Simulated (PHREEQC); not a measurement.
Predominance of Pb at 25 °C: total Pb 3e-05 mol/kgw, in an inert sodium salt; pH is set by adding NaOH or an inert acid, and the ionic strength runs from 0.0012 to 0.32 mol/kgw over the map. No CO2 enters from the air. The second axis is log10 of total P in mol/kgw; Pb is present as Pb, under 0.21 atm of O2. Only these solids could form: Litharge, Hxypyromorphite.  Each point names the form that holds most of the Pb.

All values are PHREEQC results (ion-association model, wateq4f.dat), not measurements.

```
log total P | pH from 1 to 9 in steps of 0.5
  -1.2 | 1  1  1  1  1  1  2  2  2  2  2  2  2  2  2  2  2
  -1.7 | 1  1  1  1  1  1  2  2  2  2  2  2  2  2  2  2  2
  -2.2 | 1  1  1  1  1  1  2  2  2  2  2  2  2  2  2  2  2
  -2.7 | 1  1  1  1  1  1  1  2  2  2  2  2  2  2  2  2  2
  -3.2 | 1  1  1  1  1  1  1  2  2  2  2  2  2  2  2  2  2
  -3.7 | 1  1  1  1  1  1  1  1  2  2  2  2  2  2  2  2  2
  -4.2 | 1  1  1  1  1  1  1  1  2  2  2  2  2  2  2  2  2
  -4.7 | 1  1  1  1  1  1  1  1  1  2  2  2  2  2  2  2  2
  -5.2 | 1  1  1  1  1  1  1  1  1  1  1  1  1  1  3  3  3
  -5.7 | 1  1  1  1  1  1  1  1  1  1  1  1  1  1  3  3  3
  -6.2 | 1  1  1  1  1  1  1  1  1  1  1  1  1  1  3  3  3
  -6.7 | 1  1  1  1  1  1  1  1  1  1  1  1  1  1  3  3  3
  -7.2 | 1  1  1  1  1  1  1  1  1  1  1  1  1  1  3  3  3
```

Key: 1 = Pb+2, 2 = Hxypyromorphite (solid), 3 = PbOH+.

Phases and species missing from the database can't appear, and slow reactions may keep a real system off this map. H3PO4, which wateq4f.dat lacks, is added to it with the constant of phreeqc.dat. The database has no phosphate complexes of Pb.
